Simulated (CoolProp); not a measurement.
A single-stage vapour-compression cycle with the fluid: evaporating at 306.15 K (dew point), condensing at 353.15 K (bubble point), superheat 0 K, subcooling 0 K, compressor efficiency 0.7, no pressure losses. The same conditions are run with several fluids, on thermodynamics alone (safety and materials aside).

Computed with CoolProp (reference Helmholtz-energy equation of state of each fluid (R11: Jacobsen 1992; isohexane: Lemmon 2006; R152A: Outcalt 1996; R1234ze(E): Thol 2016; neopentane: Lemmon 2006; CF3OCH3 (HFE-143m): Akasaka 2012)).

```json
[
 {"fluid": "R11", "cooling COP": "3.85", "pressure ratio": "3.76", "discharge temperature (K)": "370.5", "refrigerating effect (kJ/kg)": "135", "volumetric capacity (kJ/m³)": "1060"},
 {"fluid": "isohexane", "cooling COP": "3.60", "pressure ratio": "4.70", "discharge temperature (K)": "353.2", "refrigerating effect (kJ/kg)": "229", "volumetric capacity (kJ/m³)": "310"},
 {"fluid": "R152A", "cooling COP": "3.29", "pressure ratio": "3.12", "discharge temperature (K)": "373.4", "refrigerating effect (kJ/kg)": "174", "volumetric capacity (kJ/m³)": "4060"},
 {"fluid": "R1234ze(E)", "cooling COP": "2.95", "pressure ratio": "3.18", "discharge temperature (K)": "358.8", "refrigerating effect (kJ/kg)": "88.5", "volumetric capacity (kJ/m³)": "2950"},
 {"fluid": "neopentane", "cooling COP": "3.27", "pressure ratio": "3.35", "discharge temperature (K)": "353.1", "refrigerating effect (kJ/kg)": "178", "volumetric capacity (kJ/m³)": "1200"},
 {"fluid": "CF3OCH3 (HFE-143m)", "cooling COP": "2.90", "pressure ratio": "3.08", "discharge temperature (K)": "360.8", "refrigerating effect (kJ/kg)": "92.9", "volumetric capacity (kJ/m³)": "3210"}
]
```

The compression ends wet for: isohexane; neopentane.
